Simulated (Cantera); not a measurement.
Feed: 1 mol CO, a varied amount of NH₃, held at 425 °C and 0.133 bar.

Equilibrium computed with Cantera from the NASA thermochemical tables; the gas is ideal and each condensed phase is pure. Candidate condensed phases: C, C₆H₆, C₇H₈, C₈H₁₈, H₂O; 136 gas species. The numbers say what is thermodynamically allowed, not how fast it happens.

Q: What share of the C ends up in condensed phases as a function of n(NH₃) (mol), at 0.25, 0.42, 0.58, 0.74, 0.9, 1.1, 1.2, 1.4, 1.6, 1.7, 1.9, 2?

A: 
| n(NH₃) (mol) | C condensed (%) | as |
|---|---|---|
| 0.25 | 57.1 | C(graphite) |
| 0.42 | 58.8 | C(graphite) |
| 0.58 | 58.7 | C(graphite) |
| 0.74 | 57.4 | C(graphite) |
| 0.9 | 55.3 | C(graphite) |
| 1.1 | 51.7 | C(graphite) |
| 1.2 | 49.6 | C(graphite) |
| 1.4 | 45.0 | C(graphite) |
| 1.6 | 39.9 | C(graphite) |
| 1.7 | 37.2 | C(graphite) |
| 1.9 | 31.5 | C(graphite) |
| 2 | 28.6 | C(graphite) |
